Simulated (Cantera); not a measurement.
An isothermal, constant-pressure homogeneous reactor starts with CH₄ : CO₂ : H₂ : N₂ = 1 : 0.54 : 0.21 : 0.086 (molar parts), at 1450 K and 101000 Pa.

Computed with Cantera and GRI-Mech 3.0 (53 species, 325 reactions). GRI-Mech 3.0 stops at C3 and has no aromatics, soot or wall deposition, so with more carbon than oxygen in the feed, carbon stays in small species such as C2H2 where larger ones or solid carbon would form.

**Question.** Predict: x(CH₄) at 1.00 s; x(CO₂) at 1.00 s; x(H₂) at 1.00 s; x(C₂H₂) at 1.00 s; x(CO) at 1.00 s; x(C₂H₆) at 1.00 s; x(H₂O) at 1.00 s.

**Answer.** 
```json
{
 "x(CH₄) at 1.00 s": "0.310 (gas-phase equilibrium 0.0817)",
 "x(CO₂) at 1.00 s": "0.178 (gas-phase equilibrium 1.34e-6)",
 "x(H₂) at 1.00 s": "0.248 (gas-phase equilibrium 0.510)",
 "x(C₂H₂) at 1.00 s": "0.0671 (gas-phase equilibrium 0.0224)",
 "x(CO) at 1.00 s": "0.0744 (gas-phase equilibrium 0.348)",
 "x(C₂H₆) at 1.00 s": "0.000242 (gas-phase equilibrium 3.62e-5)",
 "x(H₂O) at 1.00 s": "0.0729 (gas-phase equilibrium 4.66e-6)"
}
```
